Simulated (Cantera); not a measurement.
A Cantera script and what it prints.

```python
import numpy as np
import cantera as ct

gas_names = """
    Electron C C+ C- CCL CCL2 CCL3 CCL4 CH CH+ CHCL CHCL3 CH2 CH2CL2 CH3 CH3CL CH4 C2 C2+ C2- C2CL2
    C2CL4 C2CL6 C2H C2HCL C2H2,acetylene C2H2,vinylidene C2H3,vinyl C2H4 C2H5 C2H6 C3 C3H3,propargyl
    C3H4,allene C3H4,propyne C3H4,cyclo- C3H5,allyl C3H6,propylene C3H6,cyclo- C3H7,n-propyl
    C3H7,i-propyl C3H8 C4 C4H2 C4H4,1,3-cyclo- C4H6,butadiene C4H6,2-butyne C4H6,cyclo- C4H8,1-butene
    C4H8,cis2-buten C4H8,tr2-butene C4H8,isobutene C4H8,cyclo- C4H9,n-butyl C4H9,i-butyl C4H9,s-butyl
    C4H9,t-butyl C4H10,isobutane C4H10,n-butane C5 C5H6,1,3cyclo- C5H8,cyclo- C5H10,1-pentene
    C5H10,cyclo- C5H11,pentyl C5H11,t-pentyl C5H12,n-pentane C5H12,i-pentane CH3C(CH3)2CH3 C6H2
    C6H5,phenyl C6H6 C6H10,cyclo- C6H12,1-hexene C6H12,cyclo- C6H13,n-hexyl C7H7,benzyl C7H8
    C7H14,1-heptene C7H15,n-heptyl C7H16,n-heptane C8H8,styrene C8H10,ethylbenz C8H16,1-octene
    C8H17,n-octyl C8H18,isooctane C8H18,n-octane C9H19,n-nonyl C10H8,naphthale C10H21,n-decyl
    C12H9,o-bipheny C12H10,bipheny CL CL+ CL- CL2 H H+ H- HCL H2 H2+ H2- Si Si+ SiC SiC2 SiC4H12 SiCL
    SiCL2 SiCL3 SiCL4 SiH SiH+ SiHCL3 SiH2 SiH2CL2 SiH3 SiH3CL SiH4 Si2 Si2C Si3
""".split()
cond_names = """
    C(gr) C6H6(L) C7H8(L) C8H18(L),n-octa Si(cr) Si(L) SiC(b)
""".split()


def load(file, names, dense=False):
    # The tables refer to 1 bar. Condensed volumes are neglected.
    table = {s.name: s for s in ct.Species.list_from_file(file)}
    out = []
    for n in names:
        d = dict(table[n].input_data)
        d["thermo"] = dict(d["thermo"], **{"reference-pressure": 1e5})
        if dense:
            d["equation-of-state"] = {"model": "constant-volume", "density": "1e6 g/cm^3"}
        out.append(ct.Species.from_dict(d))
    return out


gas = ct.Solution(thermo="ideal-gas", species=load("nasa_gas.yaml", gas_names))
cond = {s.name: ct.Solution(thermo="fixed-stoichiometry", species=[s], name=s.name)
        for s in load("nasa_condensed.yaml", cond_names, dense=True)}
atoms = {
    'CCl4': {'C': 1, 'CL': 4},
    'Si': {'Si': 1},
    'H2': {'H': 2},
}
top_T = {'C(gr)': 4500, 'SiC(b)': 3050}  # K; cautious upper limits of use, not melting points


def equilibrate(T, P, feed):
    n = {}
    for name, mol in feed.items():
        for a, k in atoms[name].items():
            n[a] = n.get(a, 0.0) + k * mol
    gas.TPX = T, P, n
    mass = sum(n.values()) * gas.mean_molecular_weight
    gas.equilibrate("TP")
    valid = [c for c in cond.values() if c.min_temp <= T <= top_T.get(c.name, c.max_temp)]
    mix = ct.Mixture([(gas, mass / gas.mean_molecular_weight)] + [(c, 0.0) for c in valid])
    mix.T, mix.P = T, P
    mix.equilibrate("TP", solver="vcs", rtol=1e-11, max_steps=5000)
    return mix


results = []
feed = {'CCl4': 1, 'Si': 0.46, 'H2': 0.17}  # mol
P = 7100  # Pa
for T in [2500, 3000, 3500, 4000, 4500, 5000]:
    mix = equilibrate(T, P, feed)
    results.append((T, P, feed, dict(zip(mix.species_names, mix.species_moles))))

top = {s: max(r[3][s] / sum(r[3][g] for g in gas_names) for r in results) for s in gas_names}
cols = sorted((s for s in top if top[s] > 0.0001), key=lambda s: -top[s])[:6]
seen = [c for c in cond_names if any(r[3].get(c, 0) > 1e-12 for r in results)]
print("log10 of partial pressures in bar; condensed amounts in mol")
print(f"{'T/K':>10s}" + "".join(f"{s[:9]:>10s}" for s in cols + seen))
for T, P, feed, n in results:
    ng = sum(n[g] for g in gas_names)
    print(f"{T:10.4g}" + "".join(f"{np.log10(max(n[s] / ng * P / 1e5, 1e-99)):10.3f}" for s in cols)
          + "".join(f"{n.get(c, 0):10.4g}" for c in seen))
```

Output:

```
log10 of partial pressures in bar; condensed amounts in mol
       T/K        CL         C     SiCL2       HCL        Si         H     C(gr)
      2500    -1.265    -6.779    -2.103    -2.159    -5.565    -4.244    0.9995
      3000    -1.248    -4.295    -2.377    -2.349    -2.808    -2.871    0.7855
      3500    -1.259    -2.878    -4.144    -3.047    -2.355    -2.424         0
      4000    -1.288    -2.171    -5.752    -3.879    -2.250    -2.373         0
      4500    -1.307    -1.948    -7.085    -4.573    -2.253    -2.380         0
      5000    -1.310    -1.920    -8.138    -5.114    -2.262    -2.382         0
```

These are equilibrium values from Cantera (NASA tables, ideal gas, pure condensed phases), not measurements of a reactor. The tables' values for SiCl3, SiCl, CCl are old estimates; treat these amounts as uncertain.
